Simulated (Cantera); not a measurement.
Source: NASA polynomial tables (part measured, part estimated), evaluated in Cantera. Values are per mole of reaction as written; species without (g) are pure solids or liquids, kept so even where they would boil at 1 bar.

### Question
Between 300 and 1425 K, where is each reaction favourable under standard conditions?
- 6 Na + 2 O3(g) + 3 CO(g) → 3 Na2CO3

### Answer
- 6 Na + 2 O3(g) + 3 CO(g) → 3 Na2CO3: ΔG° is -3056 kJ at 300 K and -2030 kJ at 1425 K; it stays negative (K > 1). ΔH° is -3134 kJ and ΔS° -774 J/K at 1425 K.
